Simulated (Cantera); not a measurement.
Thermodynamics of silicates and aluminates, feed Al2O3 + MgO + O2

Charge: 1 mol Al2O3, 0.94 mol MgO, 8.8 mol O2, equilibrated at 1723 K and 35.0 mbar.

Method: chemical equilibrium by Gibbs-energy minimisation in Cantera with the NASA 1993 tables (ideal gas, pure condensed phases). Candidate condensed phases: Al, Al2O3, Mg, MgAl2O4, MgO; 12 gas species. Mutual solubility and eutectic melting of coexisting phases are not modelled. Condensed phases not in the tables: alloys, solid solutions and most ternary compounds. Kinetics and transport are ignored.

```yaml
x(O2): 1.000
x(O): 0.000304
n(Al2O3(s)): 0.0600 mol
n(MgAl2O4(s)): 0.940 mol
gas_amount: 8.801 mol
log10 activity of Mg(l) (absent): -12.94
log10 activity of Al(l) (absent): -15.94
```
